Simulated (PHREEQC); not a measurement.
PHREEQC input (Pitzer model, pitzer.dat):

```
SOLUTION 1
  temp 25
  units mol/kgw
  pH 7 charge
  S(6) 0.0076
  Fe 0.0026
  Mg 0.005
  Cl 0.00091
END
```

Output (species under 1e-08 mol/kgw left out):

```
Initial solution 1.

-----------------------------Solution composition------------------------------

	Elements           Molality       Moles

	Cl                9.100e-04   9.100e-04
	Fe                2.600e-03   2.600e-03
	Mg                5.000e-03   5.000e-03
	S(6)              7.600e-03   7.600e-03

----------------------------Description of solution----------------------------

                                       pH  =   3.230      Charge balance
                                       pe  =   4.000
    Specific Conductance (µS/cm,  25°C)  = 1877
                        Density (g/cm³)  =   0.99810
                               Volume (L)  =   1.00294
                        Activity of water  =   1.000
                 Ionic strength (mol/kgw)  =   3.088e-02
                       Mass of water (kg)  =   1.000e+00
                 Total alkalinity (eq/kg)  =  -9.100e-04
                       Temperature (°C)  =  25.00
                  Electrical balance (eq)  =  -1.937e-13
 Percent error, 100*(Cat-|An|)/(Cat+|An|)  =  -0.00
                               Iterations  =  12
                         Gamma iterations  =   3
                      Osmotic coefficient  =   0.78191
                         Density of water  =   0.99704
                                  Total H  = 1.110133e+02
                                  Total O  = 5.553662e+01

----------------------------Distribution of species----------------------------

                                                    MacInnes  MacInnes
                                MacInnes       Log       Log       Log    mole V
   Species          Molality    Activity  Molality  Activity     Gamma  cm³/mol

   H+              6.961e-04   5.891e-04    -3.157    -3.230    -0.072      0.00
   H2O             5.551e+01   9.998e-01     1.744    -0.000     0.000     18.07
Cl            9.100e-04
   Cl-             9.100e-04   7.688e-04    -3.041    -3.114    -0.073     18.21
Fe            2.600e-03
   Fe+2            2.600e-03   1.181e-03    -2.585    -2.928    -0.343    -21.74
Mg            5.000e-03
   Mg+2            5.000e-03   2.369e-03    -2.301    -2.625    -0.324    -21.42
S(6)          7.600e-03
   SO4-2           7.386e-03   3.253e-03    -2.132    -2.488    -0.356     15.11
   HSO4-           2.139e-04   1.826e-04    -3.670    -3.739    -0.069     40.41

------------------------------Saturation indices-------------------------------

  Phase               SI** log IAP   log K(298 K,   1 atm)

  Bischofite      -13.45     -8.85    4.59  MgCl2:6H2O
  Brucite         -13.28    -24.16  -10.88  Mg(OH)2
  Epsomite         -3.27     -5.11   -1.85  MgSO4:7H2O
  H2O(g)           -1.50     -0.00    1.50  H2O
  Hexahydrite      -3.55     -5.11   -1.57  MgSO4:6H2O
  Kieserite        -4.85     -5.11   -0.27  MgSO4:H2O
  Leonhardite      -4.23     -5.11   -0.89  MgSO4:4H2O
  MgCl2_2H2O      -23.41     -8.85   14.56  MgCl2:2H2O
  MgCl2_4H2O      -15.83     -8.85    6.98  MgCl2:4H2O
  Pentahydrite     -3.83     -5.11   -1.28  MgSO4:5H2O

**For a gas, SI = log10(fugacity). Fugacity = pressure * phi / 1 atm.
  For ideal gases, phi = 1.
```

Precipitation was switched off in this run. Species that the database lacks are ignored. Rows of some solids may be left out of the saturation table. The pe isn't typed and stays at its default of 4, so the indices of metals, sulfur and redox gases mean little.
